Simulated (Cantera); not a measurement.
Feed: 1 mol SiC, 3.5 mol CO₂, 2.6 mol N₂, held at 3.08 Torr.

These are equilibrium values from Cantera (NASA tables, ideal gas, pure condensed phases), not measurements of a reactor. Candidate condensed phases: C, Si, SiC, SiO₂, Si₂N₂O, Si₃N₄; 34 gas species. The tables hold silica as quartz up to 1696 K and as liquid above; real silica turns to tridymite and cristobalite and melts near 1996 K. The numbers say what is thermodynamically allowed, not how fast it happens. All values below are at 1198 K.

Base state: CO 0.563, N₂ 0.366, CO₂ 0.0704 (mole fractions); condensed: SiO₂(β-quartz).

What changes in the equilibrium state with this change: SiC replaced by Si₃N₄?


```tsv
species	before	after
N₂	0.366	0.581
CO	0.563	0.419
CO₂	0.0704	1.40e-5
SiO₂(β-quartz), mol	1.00	1.76
C(graphite), mol	0	0.634
Si₂N₂O(s), mol	0	0.622
```
Mutual solubility and eutectic melting of coexisting phases are not modelled.
